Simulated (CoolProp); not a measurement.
CF3OCH3 (HFE-143m) along the isotherm 120.65 °C: density (kg/m³) from the reference equation and from simpler models built on Tc = 104.8 °C, pc = 3645 kPa, ω = 0.289; each cubic takes its own stable root.

Computed with CoolProp (reference Helmholtz-energy equation of state, Akasaka 2012).

| p (kPa) | phase | reference |
|---|---|---|
| 554 | gas | 17.82 |
| 1110 | gas | 37.81 |
| 1660 | gas | 60.33 |
| 2220 | gas | 87.14 |
| 2770 | gas | 119.1 |
| 3320 | gas | 160.2 |
| 3880 | supercritical | 220.7 |
| 4430 | supercritical | 327.1 |
| 4980 | supercritical | 503.2 |
| 5540 | supercritical | 611.7 |
| 6090 | supercritical | 664.3 |
| 6650 | supercritical | 699.2 |
| 7200 | supercritical | 724.9 |

Question: How far does each simpler model (van der Waals, Redlich-Kwong, Peng-Robinson) lie from the reference over these 13 states: mean and median of the absolute difference, and the worst?

Answer: 
- van der Waals: mean 12.2 %, median 4.6 %, worst -30.1 % at 120.65 °C and 7200 kPa
- Redlich-Kwong: mean 7.2 %, median 1.8 %, worst -18.4 % at 120.65 °C and 6650 kPa
- Peng-Robinson: mean 6.1 %, median 1.3 %, worst -15.9 % at 120.65 °C and 5540 kPa
